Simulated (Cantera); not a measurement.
Predominance diagram of Ti at 352 °C against the partial pressures of O₂ and N₂ (log10, bar). Standard-state values (1 bar) from the NASA 1993 polynomials, evaluated with Cantera. Candidates: Ti(α), TiN(s), TiO(s), TiO₂(rutile), Ti₂O₃(s), Ti₃O₅(s), Ti₄O₇(s). Only these pure phases compete in this equilibrium. TiN, TiO: taken at fixed stoichiometry. Not in the tables: Magnéli phases beyond Ti₄O₇, Ti₂N.

Which phase is stable at these pairs, and which metal-bearing vapour leads over it? (-36.4, -3.1); (-21.9, -12.4); (-14.6, -9.3); (-25.5, -6.2); (-47.4, -15.5); (0, -9.3); (-47.4, -27.9)


```csv
log p(O₂),log p(N₂),phase,chief vapour,log p (bar)
-36.4,-3.1,TiO₂(rutile),TiO₂,-42.6
-21.9,-12.4,TiO₂(rutile),TiO₂,-42.6
-14.6,-9.3,TiO₂(rutile),TiO₂,-42.6
-25.5,-6.2,TiO₂(rutile),TiO₂,-42.6
-47.4,-15.5,TiO₂(rutile),TiO₂,-42.6
0,-9.3,TiO₂(rutile),TiO₂,-42.6
-47.4,-27.9,TiO₂(rutile),TiO₂,-42.6
```
